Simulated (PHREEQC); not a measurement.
Part of a PHREEQC output (ion-association model, wateq4f.dat) (species under 1e-09 mol/kgw left out):

```
Initial solution 1.

-----------------------------Solution composition------------------------------

	Elements           Molality       Moles

	C(4)              2.900e-01   2.900e-01
	Cl                1.800e-01   1.800e-01
	N(-3)             2.000e-04   2.000e-04
	Na                4.700e-01   4.700e-01

----------------------------Description of solution----------------------------

                                       pH  =   7.855      Charge balance
                                       pe  =   4.000
                        Activity of water  =   0.985
                 Ionic strength (mol/kgw)  =   4.410e-01
                       Mass of water (kg)  =   1.000e+00
                 Total alkalinity (eq/kg)  =   2.902e-01
                       Total CO2 (mol/kg)  =   2.900e-01
                       Temperature (°C)  =  20.00
                  Electrical balance (eq)  =   2.349e-11
 Percent error, 100*(Cat-|An|)/(Cat+|An|)  =   0.00
                               Iterations  =   6
                                  Total H  = 1.112922e+02
                                  Total O  = 5.637079e+01

----------------------------Distribution of species----------------------------

                                               Log       Log       Log    mole V
   Species          Molality    Activity  Molality  Activity     Gamma  cm³/mol

   OH-             7.433e-07   4.792e-07    -6.129    -6.320    -0.191     (0)
   H+              1.812e-08   1.395e-08    -7.742    -7.855    -0.114      0.00
   H2O             5.551e+01   9.846e-01     1.744    -0.007     0.000     18.05
C(4)          2.900e-01
   HCO3-           2.510e-01   1.759e-01    -0.600    -0.755    -0.154     (0)
   NaHCO3          2.797e-02   3.096e-02    -1.553    -1.509     0.044     (0)
   CO2             5.424e-03   6.004e-03    -2.266    -2.222     0.044     (0)
   NaCO3-          3.418e-03   2.395e-03    -2.466    -2.621    -0.154     (0)
   CO3-2           2.202e-03   5.310e-04    -2.657    -3.275    -0.618     (0)
Cl            1.800e-01
   Cl-             1.800e-01   1.178e-01    -0.745    -0.929    -0.184     (0)
N(-3)         2.000e-04
   NH4+            1.959e-04   1.436e-04    -3.708    -3.843    -0.135     (0)
   NH3             4.095e-06   4.095e-06    -5.388    -5.388     0.000     (0)
Na            4.700e-01
   Na+             4.386e-01   3.130e-01    -0.358    -0.504    -0.146     (0)
   NaHCO3          2.797e-02   3.096e-02    -1.553    -1.509     0.044     (0)
   NaCO3-          3.418e-03   2.395e-03    -2.466    -2.621    -0.154     (0)

------------------------------Saturation indices-------------------------------

  Phase               SI** log IAP   log K(293 K,   1 atm)

  CO2(g)           -0.81     -2.22   -1.41  CO2
  H2(g)           -23.71    -26.84   -3.13  H2
  H2O(g)           -1.65     -0.01    1.64  H2O
  Halite           -3.00     -1.43    1.57  NaCl
  Nahcolite        -0.66     -1.26   -0.59  NaHCO3
  Natron           -2.84     -4.35   -1.51  Na2CO3:10H2O
  NH3(g)           -7.26     -5.39    1.87  NH3
  O2(g)           -37.50    -40.36   -2.85  O2
  Thermonatrite    -4.45     -4.29    0.16  Na2CO3:H2O
  Trona            -4.99     -5.56   -0.57  NaHCO3:Na2CO3:2H2O

**For a gas, SI = log10(fugacity). Fugacity = pressure * phi / 1 atm.
  For ideal gases, phi = 1.
```

Problem. What share of the C does its main species hold, and what mean charge does dissolved C carry?

Solution. HCO3- holds 87 % of the C; over all its species the charge per C is -0.89.

No solid was allowed to form. Species that the database lacks are ignored. Rows of some solids may be left out of the saturation table. The pe isn't typed and stays at its default of 4, so the indices of metals, sulfur and redox gases mean little.
